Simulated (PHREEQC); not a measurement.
Part of a PHREEQC output (ion-association model, phreeqc.dat) (species under 1e-09 mol/kgw left out):

```
Initial solution 1.

-----------------------------Solution composition------------------------------

	Elements           Molality       Moles

	F                 4.640e-03   4.640e-03
	N(-3)             8.800e-04   8.800e-04
	S(6)              5.400e-04   5.400e-04
	Si                4.400e-04   4.400e-04

----------------------------Description of solution----------------------------

                                       pH  =   2.878      Charge balance
                                       pe  =   4.000
    Specific Conductance (µS/cm,  47°C)  = 1012
                        Density (g/cm³)  =   0.98946
                               Volume (L)  =   1.01084
                        Activity of water  =   1.000
                 Ionic strength (mol/kgw)  =   2.883e-03
                       Mass of water (kg)  =   1.000e+00
                 Total alkalinity (eq/kg)  =  -4.840e-03
                       Temperature (°C)  =  47.00
                  Electrical balance (eq)  =   1.117e-14
 Percent error, 100*(Cat-|An|)/(Cat+|An|)  =   0.00
                               Iterations  =  14
                                  Total H  = 1.110213e+02
                                  Total O  = 5.550953e+01

----------------------------Distribution of species----------------------------

                                               Log       Log       Log    mole V
   Species          Molality    Activity  Molality  Activity     Gamma  cm³/mol

   H+              1.402e-03   1.325e-03    -2.853    -2.878    -0.025      0.00
   H2O             5.551e+01   9.999e-01     1.744    -0.000     0.000     18.21
F             4.640e-03
   HF              2.740e-03   2.742e-03    -2.562    -2.562     0.000     13.26
   F-              9.711e-04   9.129e-04    -3.013    -3.040    -0.027     -1.42
   SiF6-2          1.510e-04   1.186e-04    -3.821    -3.926    -0.105     43.22
   HF2-            1.145e-05   1.077e-05    -4.941    -4.968    -0.027     22.62
N(-3)         8.800e-04
   NH4+            8.760e-04   8.226e-04    -3.058    -3.085    -0.027     18.31
   NH4SO4-         4.017e-06   3.778e-06    -5.396    -5.423    -0.027     42.65
   NH3             1.496e-09   1.497e-09    -8.825    -8.825     0.000     24.86
S(6)          5.400e-04
   SO4-2           4.539e-04   3.565e-04    -3.343    -3.448    -0.105     16.12
   HSO4-           8.206e-05   7.718e-05    -4.086    -4.113    -0.027     41.23
   NH4SO4-         4.017e-06   3.778e-06    -5.396    -5.423    -0.027     42.65
Si            4.400e-04
   H4SiO4          2.890e-04   2.892e-04    -3.539    -3.539     0.000     50.65
   SiF6-2          1.510e-04   1.186e-04    -3.821    -3.926    -0.105     43.22

------------------------------Saturation indices-------------------------------

  Phase               SI** log IAP   log K(320 K,   1 atm)

  Chalcedony       -0.23     -3.54   -3.31  SiO2
  H2(g)           -13.86    -16.99   -3.13  H2
  H2O(g)           -0.98     -0.00    0.98  H2O
  NH3(g)          -10.20     -8.82    1.38  NH3
  O2(g)           -48.76    -51.78   -3.02  O2
  Quartz            0.14     -3.54   -3.68  SiO2
  SiO2(a)          -1.00     -3.54   -2.54  SiO2

**For a gas, SI = log10(fugacity). Fugacity = pressure * phi / 1 atm.
  For ideal gases, phi = 1.
```

### Question
What share of the F does its main species hold, and what mean charge does dissolved F carry?

### Answer
HF holds 59 % of the F; over all its species the charge per F is -0.28.

This is a speciation only: nothing precipitates in the calculation. The solution is supersaturated, for example in Quartz (slow to form), so a real one may precipitate; this is no full list. Constants without temperature data keep their 25 °C values here. SiF6-2 is the database's only silicon fluoride. Rows of some solids may be left out of the saturation table. The pe isn't typed and stays at its default of 4, so the indices of metals, sulfur and redox gases mean little. The printed conductance leaves out ions that have no diffusion coefficient in the database. Solids whose constants lack an enthalpy keep their 25 °C log K in the table.
